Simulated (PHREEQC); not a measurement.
**Acid mine or pickling water**

Synthetic water in mg/kgw, 92 °C, pH 2.83, pe 9.2:

```
constituent  mg/kgw
-----------  ------
Na             23.1
K              29.5
Ca             56.6
Mg             40.2
Cl             90.2
S(6) as SO4     401
P as PO4       4.75
```

Valence states are taken as typed.

The numbers come from PHREEQC with the ion-association model, wateq4f.dat.

Q: Give the saturation index SI = log(IAP/K) of Epsomite (MgSO4:7H2O), Gypsum (CaSO4:2H2O), before anything precipitates. Which could form?

A: Epsomite -4.38; Gypsum -1.27. All of them are undersaturated. (pH 2.83.)

H3PO4, which wateq4f.dat lacks, is added to it with the constant of phreeqc.dat. At this temperature some constants are extrapolated from 25 °C, and those without enthalpy data are left unchanged.

A positive SI says that a solid can form, not how fast.
